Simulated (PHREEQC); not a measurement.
# Brine: speciation

Consider water at 25 °C with 1.3 mol MgCl2, 0.0135 mol BaCl2 and 0.69 mol LiCl per kg of water. Closed to the air; pH follows from the charge balance.

The numbers come from PHREEQC with the Pitzer model, pitzer.dat.

Q: Give the saturation index SI = log(IAP/K) of Brucite (Mg(OH)2), Bischofite (MgCl2:6H2O), before anything precipitates. Which could form?

A: Brucite -5.82; Bischofite -4.02. All of them are undersaturated.

A positive SI says that a solid can form, not how fast.
